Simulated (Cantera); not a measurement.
An isothermal, constant-pressure homogeneous reactor starts with C2H6 : O2 : N2 = 0.0038 : 0.0022 : 1 (molar parts), equivalence ratio 6.0, at 1100 K and 19.0 bar.

Detailed kinetics in Cantera: GRI-Mech 3.0 (53 species, 325 reactions). GRI-Mech 3.0 stops at C3 and has no aromatics, soot or wall deposition, so with more carbon than oxygen in the feed, carbon stays in small species such as C2H2 where larger ones or solid carbon would form. The pressure lies above the range GRI-Mech 3.0 was tuned for (to about 10 atm).

x: mole fraction; the columns are a selection and need not sum to one.

| t (s) | x C2H6 | x O2 | x NO2 | x HCN | x CO2 | x N2O | x CH2CO |
|---|---|---|---|---|---|---|---|
| 5.00e-5 | 0.00378 | 0.00219 | <1e-12 | <1e-12 | <1e-12 | <1e-12 | <1e-12 |
| 0.000170 | 0.00378 | 0.00219 | <1e-12 | <1e-12 | <1e-12 | <1e-12 | <1e-12 |
| 0.000576 | 0.00378 | 0.00219 | <1e-12 | <1e-12 | 1.69e-12 | 2.22e-12 | 5.08e-12 |
| 0.00196 | 0.00377 | 0.00219 | <1e-12 | <1e-12 | 1.58e-11 | 3.36e-11 | 1.76e-10 |
| 0.00665 | 0.00372 | 0.00217 | <1e-12 | <1e-12 | 5.83e-10 | 4.08e-10 | 3.52e-8 |
| 0.0226 | 0.00126 | 0.00104 | 2.97e-12 | 4.10e-12 | 9.63e-6 | 6.43e-9 | 9.68e-5 |
| 0.0766 | 0.000224 | 2.21e-5 | <1e-12 | 3.44e-11 | 5.73e-5 | 1.01e-8 | 8.79e-5 |
| 0.260 | [?] | [?] | <1e-12 | 3.65e-11 | 6.12e-5 | 9.41e-9 | [?] |
| 0.884 | 8.03e-5 | 2.36e-8 | <1e-12 | 3.73e-11 | 6.25e-5 | 7.34e-9 | 8.02e-6 |
| 3.00 | 6.35e-5 | <1e-12 | <1e-12 | 3.75e-11 | 6.49e-5 | 3.25e-9 | 1.43e-7 |

**Question.** Complete the blanks.

**Answer.** 
- 0.260, x C2H6: 0.000130
- 0.260, x O2: 1.64e-6
- 0.260, x CH2CO: 3.81e-5
